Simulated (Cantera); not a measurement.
Ignition delay

Mixture: C2H4 : O2 : N2 = 1 : 2.73 : 10.3 (molar parts), at 1.40 bar, adiabatic and at constant pressure. Ignition delay is the time to a rise of 400 K.

Computed with Cantera and GRI-Mech 3.0 (53 species, 325 reactions). GRI-Mech 3.0 was tuned for natural gas; its chemistry of ethylene as a main component is partial and can be far from experiment.

```json
[
 {"T0 (K)": "1148", "delay (ms)": "1.97"},
 {"T0 (K)": "1223", "delay (ms)": "0.284"},
 {"T0 (K)": "1298", "delay (ms)": "0.0885"},
 {"T0 (K)": "1373", "delay (ms)": "0.0466"},
 {"T0 (K)": "1448", "delay (ms)": "0.0298"},
 {"T0 (K)": "1523", "delay (ms)": "0.0211"},
 {"T0 (K)": "1598", "delay (ms)": "0.0158"}
]
```

```yaml
apparent activation energy between 1448 and 1598 K: 82 kJ/mol
```
